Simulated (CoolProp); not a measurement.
The fluid at 293.15 K and 0.00836 MPa expands adiabatically to 0.000948 MPa with isentropic efficiency 1. The same conditions are run with several fluids, on thermodynamics alone (safety and materials aside).

Computed with CoolProp (reference Helmholtz-energy equation of state of each fluid (methanol: de Reuck 1993; dimethyl ether: Wu 2011; isopentane: Lemmon 2006; R11: Jacobsen 1992; dry air: Lemmon 2000)). Blends and air are pseudo-pure fits.

**Question.** Rank methanol, dimethyl ether, isopentane, R11, dry air by work (kJ/kg), highest first.

**Answer.** methanol (145), dry air (136), dimethyl ether (99.7), isopentane (67.7), R11 (34.3)

```
fluid           final temperature (K)                       final phase  final density (kg/m³)
--------------  ---------------------  --------------------------------  ---------------------
methanol                        252.1  two-phase, vapour fraction 0.926                 0.0158
dimethyl ether                  217.0                               gas                 0.0242
isopentane                      248.2                               gas                 0.0332
R11                             229.3                               gas                 0.0684
dry air                         157.2                               gas                 0.0210
```
